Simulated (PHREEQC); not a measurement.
Make-up at 40 °C: 0.0067 mol/kgw NaOH and 0.096 mol/kgw NaAsO2. Closed to the air; pH follows from the charge balance.

Computed with PHREEQC (ion-association model, wateq4f.dat).

Precipitation was switched off in this run.

### Question
What pH, ionic strength does the model give?

### Answer
pH 11.26; ionic strength 0.103 mol/kgw.

At this temperature some constants are extrapolated from 25 °C, and those without enthalpy data are left unchanged.
